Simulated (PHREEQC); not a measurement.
Dissolve 0.0033 mol/kgw HF, 0.0074 mol/kgw KF, 7.3e-05 mol/kgw H4SiO4 and 0.00019 mol/kgw HCl at 35 °C. Closed to the air; pH follows from the charge balance.

Model: ion-association model, wateq4f.dat, run in PHREEQC.

Problem. Give the saturation index SI = log(IAP/K) of Chalcedony (SiO2), Quartz (SiO2), SiO2(a) (SiO2), before anything precipitates. Which could form?

Solution. Chalcedony -3.07; Quartz -2.68; SiO2(a) -3.88. All of them are undersaturated. (pH 3.62.)

SiF6-2 is the database's only silicon fluoride.

A positive SI says that a solid can form, not how fast.
